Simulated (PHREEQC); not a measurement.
PHREEQC input (ion-association model, phreeqc.dat):

```
SOLUTION 1
  temp 50
  pressure 10
  units mol/kgw
  pH 7 charge
  Cl 0.102
  Cu(2) 0.051
  S(6) 0.031
  Na 0.062
END
```

Output:

```
Initial solution 1.

-----------------------------Solution composition------------------------------

	Elements           Molality       Moles

	Cl                1.020e-01   1.020e-01
	Cu(2)             5.100e-02   5.100e-02
	Na                6.200e-02   6.200e-02
	S(6)              3.100e-02   3.100e-02

----------------------------Description of solution----------------------------

                                       pH  =   4.307      Charge balance
                                       pe  =   4.000
    Specific Conductance (µS/cm,  50°C)  = 19437
                        Density (g/cm³)  =   0.99812
                               Volume (L)  =   1.01316
                        Activity of water  =   0.996
                 Ionic strength (mol/kgw)  =   1.793e-01
                       Mass of water (kg)  =   1.000e+00
                 Total alkalinity (eq/kg)  =  -2.753e-14
                       Temperature (°C)  =  50.00
                           Pressure (atm)  = 10.00
                  Electrical balance (eq)  =  -2.286e-12
 Percent error, 100*(Cat-|An|)/(Cat+|An|)  =  -0.00
                               Iterations  =   7
                                  Total H  = 1.110127e+02
                                  Total O  = 5.563034e+01

----------------------------Distribution of species----------------------------

                                               Log       Log       Log    mole V
   Species          Molality    Activity  Molality  Activity     Gamma  cm³/mol

   H+              6.206e-05   4.932e-05    -4.207    -4.307    -0.100      0.00
   OH-             1.579e-09   1.114e-09    -8.802    -8.953    -0.152     -3.15
   H2O             5.551e+01   9.962e-01     1.744    -0.002     0.000     18.23
Cl            1.020e-01
   Cl-             9.370e-02   6.684e-02    -1.028    -1.175    -0.147     18.68
   CuCl+           7.816e-03   5.601e-03    -2.107    -2.252    -0.145     -3.51
   CuCl2           2.445e-04   2.548e-04    -3.612    -3.594     0.018     52.33
   CuCl3-          1.300e-07   9.314e-08    -6.886    -7.031    -0.145     (0)
   CuCl4-2         1.819e-10   5.357e-11    -9.740   -10.271    -0.531     (0)
Cu(2)         5.100e-02
   Cu+2            3.117e-02   1.007e-02    -1.506    -1.997    -0.490    -26.01
   CuSO4           1.165e-02   1.214e-02    -1.934    -1.916     0.018     15.38
   CuCl+           7.816e-03   5.601e-03    -2.107    -2.252    -0.145     -3.51
   CuCl2           2.445e-04   2.548e-04    -3.612    -3.594     0.018     52.33
   Cu2(OH)2+2      5.905e-05   1.780e-05    -4.229    -4.750    -0.521     (0)
   CuOH+           2.832e-06   2.030e-06    -5.548    -5.693    -0.145     (0)
   CuCl3-          1.300e-07   9.314e-08    -6.886    -7.031    -0.145     (0)
   Cu(OH)2         8.269e-08   8.618e-08    -7.083    -7.065     0.018     (0)
   CuCl4-2         1.819e-10   5.357e-11    -9.740   -10.271    -0.531     (0)
   Cu(OH)3-        1.424e-16   1.055e-16   -15.846   -15.977    -0.130     (0)
   Cu(OH)4-2       1.420e-24   4.279e-25   -23.848   -24.369    -0.521     (0)
H(0)          2.601e-20
   H2              1.301e-20   1.356e-20   -19.886   -19.868     0.018     28.58
Na            6.200e-02
   Na+             6.023e-02   4.475e-02    -1.220    -1.349    -0.129     -0.02
   NaSO4-          1.772e-03   1.318e-03    -2.752    -2.880    -0.129     16.17
   NaOH            4.777e-21   4.978e-21   -20.321   -20.303     0.018     (0)
O(0)          0.000e+00
   O2              0.000e+00   0.000e+00   -45.229   -45.211     0.018     31.90
S(6)          3.100e-02
   SO4-2           1.752e-02   5.074e-03    -1.756    -2.295    -0.538     17.91
   CuSO4           1.165e-02   1.214e-02    -1.934    -1.916     0.018     15.38
   NaSO4-          1.772e-03   1.318e-03    -2.752    -2.880    -0.129     16.17
   HSO4-           5.905e-05   4.375e-05    -4.229    -4.359    -0.130     41.68

------------------------------Saturation indices-------------------------------

  Phase               SI** log IAP   log K(323 K,  10 atm)

  H2(g)           -16.73    -19.87   -3.14  H2
  H2O(g)           -0.91     -0.00    0.91  H2O
  Halite           -4.11     -2.52    1.59  NaCl
  O2(g)           -42.18    -45.21   -3.03  O2

**For a gas, SI = log10(fugacity). Fugacity = pressure * phi / 1 atm.
  For ideal gases, phi = 1.
```

No solid was allowed to form. At this temperature some constants are extrapolated from 25 °C, and those without enthalpy data are left unchanged. Rows of some solids may be left out of the saturation table. The pe isn't typed and stays at its default of 4, so the indices of metals, sulfur and redox gases mean little. The printed conductance leaves out ions that have no diffusion coefficient in the database. Solids whose constants lack an enthalpy keep their 25 °C log K in the table.
